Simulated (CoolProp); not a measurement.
The fluid at 293.15 K and 1.04 MPa (liquid) is heated at constant pressure to 328.2 K. The same conditions are run with several fluids, on thermodynamics alone (safety and materials aside).

Values from CoolProp's reference Helmholtz-energy equation of state of each fluid (hexamethyldisiloxane (MM): Thol 2016; R124: de Vries 1995; o-xylene: Zhou 2012; CF3OCH3 (HFE-143m): Akasaka 2012; isohexane: Lemmon 2006).

Problem. Rank hexamethyldisiloxane (MM), R124, o-xylene, CF3OCH3 (HFE-143m), isohexane by heat (kJ/kg), highest first.

Solution. CF3OCH3 (HFE-143m) (207), isohexane (80.4), hexamethyldisiloxane (MM) (67.7), o-xylene (63.2), R124 (40.9)

```json
[
 {"fluid": "hexamethyldisiloxane (MM)", "final phase": "liquid", "final density (kg/m³)": "729"},
 {"fluid": "R124", "final phase": "liquid", "final density (kg/m³)": "1240"},
 {"fluid": "o-xylene", "final phase": "liquid", "final density (kg/m³)": "851"},
 {"fluid": "CF3OCH3 (HFE-143m)", "final phase": "gas", "final density (kg/m³)": "47.9"},
 {"fluid": "isohexane", "final phase": "liquid", "final density (kg/m³)": "622"}
]
```
